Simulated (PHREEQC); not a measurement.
PHREEQC input (ion-association model, phreeqc.dat):

```
SOLUTION 1
  temp 25
  units mol/kgw
  pH 7 charge
  P 0.2
  F 0.065
  Si 3.4e-07
END
```

Output (species under 1e-08 mol/kgw left out):

```
Initial solution 1.

-----------------------------Solution composition------------------------------

	Elements           Molality       Moles

	F                 6.500e-02   6.500e-02
	P                 2.000e-01   2.000e-01
	Si                3.400e-07   3.400e-07

----------------------------Description of solution----------------------------

                                       pH  =   1.462      Charge balance
                                       pe  =   4.000
    Specific Conductance (µS/cm,  25°C)  = 13469
                        Density (g/cm³)  =   1.00809
                               Volume (L)  =   1.01270
                        Activity of water  =   0.995
                 Ionic strength (mol/kgw)  =   4.003e-02
                       Mass of water (kg)  =   1.000e+00
                 Total alkalinity (eq/kg)  =  -2.650e-01
                       Temperature (°C)  =  25.00
                  Electrical balance (eq)  =  -7.975e-18
 Percent error, 100*(Cat-|An|)/(Cat+|An|)  =  -0.00
                               Iterations  =  14
                                  Total H  = 1.116774e+02
                                  Total O  = 5.630622e+01

----------------------------Distribution of species----------------------------

                                               Log       Log       Log    mole V
   Species          Molality    Activity  Molality  Activity     Gamma  cm³/mol

   H+              4.003e-02   3.454e-02    -1.398    -1.462    -0.064      0.00
   H2O             5.551e+01   9.948e-01     1.744    -0.002     0.000     18.07
F             6.500e-02
   HF              6.280e-02   6.338e-02    -1.202    -1.198     0.004     12.50
   F-              1.481e-03   1.224e-03    -2.829    -2.912    -0.083     -1.16
   HF2-            3.569e-04   2.976e-04    -3.447    -3.526    -0.079     22.22
   SiF6-2          3.400e-07   1.676e-07    -6.469    -6.776    -0.307     43.21
P             2.000e-01
   H3PO4           1.618e-01   1.633e-01    -0.791    -0.787     0.004     47.41
   H2PO4-          3.819e-02   3.211e-02    -1.418    -1.493    -0.075     33.41
   HPO4-2          1.171e-07   5.773e-08    -6.931    -7.239    -0.307      7.35
Si            3.400e-07
   SiF6-2          3.400e-07   1.676e-07    -6.469    -6.776    -0.307     43.21

------------------------------Saturation indices-------------------------------

  Phase               SI** log IAP   log K(298 K,   1 atm)

  Chalcedony      -10.09    -13.64   -3.55  SiO2
  H2(g)           -10.97    -14.07   -3.10  H2
  H2O(g)           -1.51     -0.00    1.50  H2O
  O2(g)           -61.35    -64.24   -2.89  O2
  Quartz           -9.66    -13.64   -3.98  SiO2
  SiO2(a)         -10.93    -13.64   -2.71  SiO2

**For a gas, SI = log10(fugacity). Fugacity = pressure * phi / 1 atm.
  For ideal gases, phi = 1.
```

No solid was allowed to form. SiF6-2 is the database's only silicon fluoride. Rows of some solids may be left out of the saturation table. The pe isn't typed and stays at its default of 4, so the indices of metals, sulfur and redox gases mean little.
